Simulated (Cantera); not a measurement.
**Premixed flame**

A freely propagating, adiabatic, planar premixed flame of 6.54 % C2H4, 19.6 % O2, 73.9 % N2, equivalence ratio 1.0, unburnt at 550 K and 3.55 atm; mixture-averaged transport, grid criteria slope 0.08 and curve 0.16, no radiation.

Computed with Cantera and GRI-Mech 3.0 (53 species, 325 reactions). GRI-Mech 3.0 was tuned for natural gas; its chemistry of ethylene as a main component is partial and can be far from experiment. Burning velocities carry a grid error of a few per cent, more on coarse grids.

| z (mm) | T (K) | u (m/s) | x C2H4 | x O2 | x CH2 | x NO2 | x CO | x N2O |
|---|---|---|---|---|---|---|---|---|
| -0.221 | 550 | 1.81 | 0.0653 | 0.196 | <1e-8 | <1e-8 | 8.96e-7 | <1e-8 |
| -0.147 | 550 | 1.81 | 0.0653 | 0.196 | <1e-8 | <1e-8 | 1.39e-5 | <1e-8 |
| -0.110 | 552 | 1.82 | 0.0652 | 0.195 | <1e-8 | <1e-8 | 9.56e-5 | <1e-8 |
| -0.0735 | 568 | 1.88 | 0.0647 | 0.194 | <1e-8 | 1.69e-8 | 0.000749 | <1e-8 |
| -0.0368 | 805 | 2.70 | 0.0563 | 0.174 | 1.98e-7 | 1.79e-7 | 0.0125 | <1e-8 |
| -0.0184 | 1239 | 4.22 | 0.0352 | 0.135 | 1.17e-5 | 1.01e-7 | 0.0386 | 3.28e-8 |
| 0 | 1683 | 5.84 | 0.0106 | 0.0885 | 6.44e-5 | 2.43e-8 | 0.0699 | 1.04e-7 |
| 0.0184 | 1934 | 6.75 | 0.00113 | 0.0571 | 6.56e-5 | <1e-8 | 0.0821 | 2.17e-7 |
| 0.0368 | 2029 | 7.07 | 4.78e-5 | 0.0419 | 1.18e-5 | 1.08e-8 | 0.0761 | 3.28e-7 |
| 0.0735 | 2111 | 7.30 | 4.30e-8 | 0.0311 | 7.41e-8 | 1.52e-8 | 0.0602 | 4.14e-7 |
| 0.147 | 2210 | 7.57 | <1e-8 | 0.0250 | <1e-8 | 2.05e-8 | 0.0475 | 4.18e-7 |
| 0.294 | 2315 | 7.88 | <1e-8 | 0.0208 | <1e-8 | 3.15e-8 | 0.0404 | 4.37e-7 |
| 0.588 | 2409 | 8.14 | <1e-8 | 0.0171 | <1e-8 | 5.19e-8 | 0.0342 | 4.66e-7 |
x: mole fraction of selected species; z is measured from the peak of heat release.

The laminar burning velocity comes out as 181 cm/s, the thermal thickness is 0.0735 mm and the peak x(CH2) is 8.26e-5. The peak x(CO) is 0.0821. The grid points is 154.
